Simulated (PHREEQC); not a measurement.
PHREEQC input (ion-association model with the Debye-Hückel limiting law, wateq4f.dat):

```
SOLUTION 1
  temp 9
  units mol/kgw
  pH 7 charge
  C(4) 0.099
  N(-3) 0.099
END
```

Output (species under 1e-08 mol/kgw left out):

```
Initial solution 1.

-----------------------------Solution composition------------------------------

	Elements           Molality       Moles

	C(4)              9.900e-02   9.900e-02
	N(-3)             9.900e-02   9.900e-02

----------------------------Description of solution----------------------------

                                       pH  =   7.993      Charge balance
                                       pe  =   4.000
                        Activity of water  =   0.997
                 Ionic strength (mol/kgw)  =   9.872e-02
                       Mass of water (kg)  =   1.000e+00
                 Total alkalinity (eq/kg)  =   9.900e-02
                       Total CO2 (mol/kg)  =   9.900e-02
                       Temperature (°C)  =   9.00
                  Electrical balance (eq)  =   1.074e-13
 Percent error, 100*(Cat-|An|)/(Cat+|An|)  =   0.00
                               Iterations  =   5
                                  Total H  = 1.115034e+02
                                  Total O  = 5.580118e+01

----------------------------Distribution of species----------------------------

                                               Log       Log       Log    mole V
   Species          Molality    Activity  Molality  Activity     Gamma  cm³/mol

   OH-             3.757e-07   2.622e-07    -6.425    -6.581    -0.156     (0)
   H+              1.457e-08   1.017e-08    -7.837    -7.993    -0.156      0.00
   H2O             5.551e+01   9.966e-01     1.744    -0.001     0.000     18.02
C(4)          9.900e-02
   HCO3-           9.609e-02   6.706e-02    -1.017    -1.174    -0.156     (0)
   CO2             2.034e-03   2.034e-03    -2.692    -2.692     0.000     (0)
   CO3-2           8.778e-04   2.083e-04    -3.057    -3.681    -0.625     (0)
N(-3)         9.900e-02
   NH4+            9.784e-02   6.829e-02    -1.009    -1.166    -0.156     (0)
   NH3             1.156e-03   1.156e-03    -2.937    -2.937     0.000     (0)

------------------------------Saturation indices-------------------------------

  Phase               SI** log IAP   log K(282 K,   1 atm)

  CO2(g)           -1.44     -2.69   -1.25  CO2
  H2(g)           -23.99    -27.06   -3.08  H2
  H2O(g)           -1.95     -0.00    1.95  H2O
  NH3(g)           -5.05     -2.94    2.11  NH3
  O2(g)           -40.96    -43.71   -2.76  O2

**For a gas, SI = log10(fugacity). Fugacity = pressure * phi / 1 atm.
  For ideal gases, phi = 1.
```

Precipitation was switched off in this run. Carbamate, which ammonia and carbonate form, is missing from the database. At this temperature some constants are extrapolated from 25 °C, and those without enthalpy data are left unchanged. Rows of some solids may be left out of the saturation table. The pe isn't typed and stays at its default of 4, so the indices of metals, sulfur and redox gases mean little. Solids whose constants lack an enthalpy keep their 25 °C log K in the table.
